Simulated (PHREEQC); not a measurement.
Predominance of Fe at 25 °C: total Fe 6e-05 mol/kgw, in an inert sodium salt; pH is set by adding NaOH or an inert acid, and the ionic strength runs from 0.010 to 0.15 mol/kgw over the map. No CO2 enters from the air. The second axis is pe, inside the stability field of water, with full redox equilibrium. Solids allowed: Goethite, Magnetite. Others were left out.  Each point names the form that holds most of the Fe.

The numbers come from PHREEQC with the ion-association model, wateq4f.dat.

Task: Which form predominates at each of these points? (1) pH 13, pe -8.5 (Eh -0.50 V); (2) pH 10, pe -8.5 (Eh -0.50 V); (3) pH 1, pe 2 (Eh 0.12 V); (4) pH 1, pe 6.5 (Eh 0.38 V); (5) pH 4, pe 14 (Eh 0.83 V).

Result: (1) Magnetite (solid); (2) Magnetite (solid); (3) Fe+2; (4) Fe+2; (5) Goethite (solid).

Phases and species missing from the database can't appear, and slow reactions may keep a real system off this map.  Solid Fe(OH)2 and iron metal are not in the database.
